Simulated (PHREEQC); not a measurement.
PHREEQC input (ion-association model, phreeqc.dat):

```
SOLUTION 1
  temp 20
  units mol/kgw
  pH 7 charge
  S(6) 0.033084
  Ca 8.4e-05
  Na 0.066
END
```

Output (species under 1e-08 mol/kgw left out):

```
Initial solution 1.

-----------------------------Solution composition------------------------------

	Elements           Molality       Moles

	Ca                8.400e-05   8.400e-05
	Na                6.600e-02   6.600e-02
	S(6)              3.308e-02   3.308e-02

----------------------------Description of solution----------------------------

                                       pH  =   7.222      Charge balance
                                       pe  =   4.000
    Specific Conductance (µS/cm,  20°C)  = 5372
                        Density (g/cm³)  =   1.00249
                               Volume (L)  =   1.00221
                        Activity of water  =   0.998
                 Ionic strength (mol/kgw)  =   9.229e-02
                       Mass of water (kg)  =   1.000e+00
                 Total alkalinity (eq/kg)  =  -4.735e-18
                       Temperature (°C)  =  20.00
                  Electrical balance (eq)  =   2.082e-17
 Percent error, 100*(Cat-|An|)/(Cat+|An|)  =   0.00
                               Iterations  =   5
                                  Total H  = 1.110124e+02
                                  Total O  = 5.563855e+01

----------------------------Distribution of species----------------------------

                                               Log       Log       Log    mole V
   Species          Molality    Activity  Molality  Activity     Gamma  cm³/mol

   OH-             1.482e-07   1.140e-07    -6.829    -6.943    -0.114     -3.98
   H+              7.227e-08   5.997e-08    -7.141    -7.222    -0.081      0.00
   H2O             5.551e+01   9.984e-01     1.744    -0.001     0.000     18.05
Ca            8.400e-05
   Ca+2            4.746e-05   1.911e-05    -4.324    -4.719    -0.395    -17.55
   CaSO4           3.654e-05   3.732e-05    -4.437    -4.428     0.009      7.30
Na            6.600e-02
   Na+             6.255e-02   4.949e-02    -1.204    -1.305    -0.102     -1.38
   NaSO4-          3.449e-03   2.740e-03    -2.462    -2.562    -0.100     16.28
S(6)          3.308e-02
   SO4-2           2.960e-02   1.141e-02    -1.529    -1.943    -0.414     14.78
   NaSO4-          3.449e-03   2.740e-03    -2.462    -2.562    -0.100     16.28
   CaSO4           3.654e-05   3.732e-05    -4.437    -4.428     0.009      7.30
   HSO4-           7.593e-08   5.978e-08    -7.120    -7.223    -0.104     40.15

------------------------------Saturation indices-------------------------------

  Phase               SI** log IAP   log K(293 K,   1 atm)

  Gypsum           -2.08     -6.66   -4.58  CaSO4:2H2O
  H2(g)           -22.48    -25.57   -3.09  H2
  H2O(g)           -1.63     -0.00    1.63  H2O
  O2(g)           -40.02    -42.88   -2.85  O2

**For a gas, SI = log10(fugacity). Fugacity = pressure * phi / 1 atm.
  For ideal gases, phi = 1.
```

No solid was allowed to form. Complexes and solids missing from the database can't appear. Rows of some solids may be left out of the saturation table. The pe isn't typed and stays at its default of 4, so the indices of metals, sulfur and redox gases mean little.
